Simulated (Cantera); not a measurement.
An isothermal, constant-pressure homogeneous reactor starts with C₂H₄ : O₂ : N₂ = 0.013 : 0.01 : 1 (molar parts), equivalence ratio 3.9, at 1200 K and 9000 Torr.

Model: GRI-Mech 3.0 (53 species, 325 reactions), integrated in Cantera. GRI-Mech 3.0 was tuned for natural gas; its chemistry of ethylene as a main component is partial and can be far from experiment. The pressure lies above the range GRI-Mech 3.0 was tuned for (to about 10 atm).

One state of this run: x C₂H₄ = 0.00492; x O₂ = 0.000581; x H₂O = 0.00590; x NO₂ = 2.41e-11; x NO = 4.39e-10; x CO₂ = 0.000470; x H₂O₂ = 4.98e-8. x: mole fraction; the columns are a selection and need not sum to one.

Task: Which value of t (s) does it belong to?
A. 2.00
B. 0.00451
C. 0.436
D. 0.00211

Result: B, 0.00451
